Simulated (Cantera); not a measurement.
Ignition delay

Mixture: 12.8 % C2H4, 18.3 % O2, 68.8 % N2, at 100000 Pa, adiabatic and at constant pressure. Ignition delay is the time to a rise of 400 K.

Detailed kinetics in Cantera: GRI-Mech 3.0 (53 species, 325 reactions). GRI-Mech 3.0 was tuned for natural gas; its chemistry of ethylene as a main component is partial and can be far from experiment.

| T0 (K) | delay (ms) |
|---|---|
| 1100 | 10.9 |
| 1200 | 0.587 |
| 1300 | 0.103 |
| 1400 | 0.0453 |
| 1500 | 0.0269 |
| 1600 | 0.0183 |
| 1700 | 0.0135 |
| 1800 | 0.0104 |

The apparent activation energy between 1600 and 1800 K comes out as 68 kJ/mol.
